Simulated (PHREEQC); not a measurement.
PHREEQC input (ion-association model, phreeqc.dat):

```
SOLUTION 1
  temp 20
  units mol/kgw
  pH 7 charge
  Cl 0.08
  N(-3) 0.042
  S(6) 0.0015
  Na 0.003
  Li 0.038
END
```

Output (species under 1e-12 mol/kgw left out):

```
Initial solution 1.

-----------------------------Solution composition------------------------------

	Elements           Molality       Moles

	Cl                8.000e-02   8.000e-02
	Li                3.800e-02   3.800e-02
	N(-3)             4.200e-02   4.200e-02
	Na                3.000e-03   3.000e-03
	S(6)              1.500e-03   1.500e-03

----------------------------Description of solution----------------------------

                                       pH  =   5.502      Charge balance
                                       pe  =   4.000
    Specific Conductance (µS/cm,  20°C)  = 8243
                        Density (g/cm³)  =   1.00009
                               Volume (L)  =   1.00398
                        Activity of water  =   0.997
                 Ionic strength (mol/kgw)  =   8.385e-02
                       Mass of water (kg)  =   1.000e+00
                 Total alkalinity (eq/kg)  =   4.230e-15
                       Temperature (°C)  =  20.00
                  Electrical balance (eq)  =   1.128e-12
 Percent error, 100*(Cat-|An|)/(Cat+|An|)  =   0.00
                               Iterations  =   6
                                  Total H  = 1.111804e+02
                                  Total O  = 5.551222e+01

----------------------------Distribution of species----------------------------

                                               Log       Log       Log    mole V
   Species          Molality    Activity  Molality  Activity     Gamma  cm³/mol

   H+              3.779e-06   3.150e-06    -5.423    -5.502    -0.079      0.00
   OH-             2.791e-09   2.167e-09    -8.554    -8.664    -0.110     -4.01
   H2O             5.551e+01   9.972e-01     1.744    -0.001     0.000     18.05
Cl            8.000e-02
   Cl-             8.000e-02   6.246e-02    -1.097    -1.204    -0.108     18.14
Li            3.800e-02
   Li+             3.792e-02   3.059e-02    -1.421    -1.514    -0.093     -1.04
   LiSO4-          7.831e-05   6.230e-05    -4.106    -4.206    -0.099     (0)
N(-3)         4.200e-02
   NH4+            4.176e-02   3.179e-02    -1.379    -1.498    -0.118     17.98
   NH4SO4-         2.410e-04   1.911e-04    -3.618    -3.719    -0.101     36.49
   NH3             3.938e-06   4.015e-06    -5.405    -5.396     0.008     24.19
Na            3.000e-03
   Na+             2.993e-03   2.385e-03    -2.524    -2.623    -0.099     -1.40
   NaSO4-          6.748e-06   5.400e-06    -5.171    -5.268    -0.097     16.15
S(6)          1.500e-03
   SO4-2           1.174e-03   4.666e-04    -2.930    -3.331    -0.401     14.73
   NH4SO4-         2.410e-04   1.911e-04    -3.618    -3.719    -0.101     36.49
   LiSO4-          7.831e-05   6.230e-05    -4.106    -4.206    -0.099     (0)
   NaSO4-          6.748e-06   5.400e-06    -5.171    -5.268    -0.097     16.15
   HSO4-           1.620e-07   1.284e-07    -6.790    -6.891    -0.101     40.13

------------------------------Saturation indices-------------------------------

  Phase               SI** log IAP   log K(293 K,   1 atm)

  H2(g)           -19.04    -22.13   -3.09  H2
  H2O(g)           -1.63     -0.00    1.63  H2O
  Halite           -5.39     -3.83    1.57  NaCl
  NH3(g)           -7.30     -5.40    1.90  NH3
  O2(g)           -46.91    -49.76   -2.85  O2

**For a gas, SI = log10(fugacity). Fugacity = pressure * phi / 1 atm.
  For ideal gases, phi = 1.
```

No solid was allowed to form. Rows of some solids may be left out of the saturation table. The pe isn't typed and stays at its default of 4, so the indices of metals, sulfur and redox gases mean little.
